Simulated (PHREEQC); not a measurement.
Solution (73 °C): 0.0038 mol H3PO4, 0.0021 mol NaOH and 0.023 mol KCl per kg of water. Closed to the air; pH follows from the charge balance.

All values are PHREEQC results (ion-association model, phreeqc.dat), not measurements.

```tsv
quantity	before	after
pH	3.02	5.42
ionic strength (mol/kgw)	0.0262	0.0273
H2PO4- (mol/kgw)	0.00319	0.00367
HPO4-2 (mol/kgw)	4.34e-7	0.000126
KHPO4- (mol/kgw)	9.94e-9	2.86e-6
NaHPO4- (mol/kgw)	9.15e-10	5.27e-7
SI of Sylvite (KCl)	-4.53	-4.54
SI of Halite (NaCl)	-6.07	-5.77
```

Question: Which change was made?
A) temperature from 73 to 50 °C
B) temperature from 73 to 40 °C
C) NaOH replaced by Na2CO3 at the same molality
D) NaOH replaced by Na2S at the same molality
E) H3PO4 replaced by Na2HPO4 at the same molality

Answer: C, NaOH replaced by Na2CO3 at the same molality

Precipitation was switched off in this run. At this temperature some constants are extrapolated from 25 °C, and those without enthalpy data are left unchanged.
